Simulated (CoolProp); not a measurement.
Vapour-liquid equilibrium of R134a (1) + CF3OCH3 (HFE-143m) (2) at 29.35 °C; x and y are mole fractions of (1).

Values from CoolProp's multi-fluid Helmholtz-energy mixture model, Tillner-Roth 1994 and Akasaka 2012; pair parameters Bell 2016.

```
x      bubble pressure, mixture model (MPa)  bubble pressure, Raoult's law (MPa)  y, mixture model  y, Raoult's law
-----  ------------------------------------  -----------------------------------  ----------------  ---------------
0.05                                      ?                               0.6562             0.059            0.058
0.125                                     ?                               0.6641             0.143            0.142
0.2                                  0.6791                               0.6719             0.225            0.225
0.275                                0.6885                               0.6798             0.304            0.306
0.35                                 0.6974                               0.6877                 ?            0.385
0.425                                0.7057                               0.6956             0.456            0.462
0.5                                       ?                               0.7034             0.530            0.537
0.575                                     ?                               0.7113                 ?            0.611
0.65                                 0.7281                               0.7192             0.673            0.683
0.725                                0.7347                               0.7270             0.744            0.754
0.8                                  0.7409                               0.7349             0.814            0.823
0.875                                0.7468                               0.7428                 ?            0.890
0.95                                 0.7524                               0.7507             0.954            0.957
```

**Question.** Fill in the missing entries.

**Answer.** 
- 0.05, bubble pressure, mixture model (MPa): 0.6584
- 0.125, bubble pressure, mixture model (MPa): 0.6691
- 0.35, y, mixture model: 0.381
- 0.5, bubble pressure, mixture model (MPa): 0.7136
- 0.575, bubble pressure, mixture model (MPa): 0.7210
- 0.575, y, mixture model: 0.602
- 0.875, y, mixture model: 0.884

The largest gap from Raoult's law is +1.5 % in bubble pressure, at x = 0.425. No azeotrope shows between x = 0.05 and 0.95.

Pair parameters are fitted to limited data, so mixtures are less certain than the pure fluids.
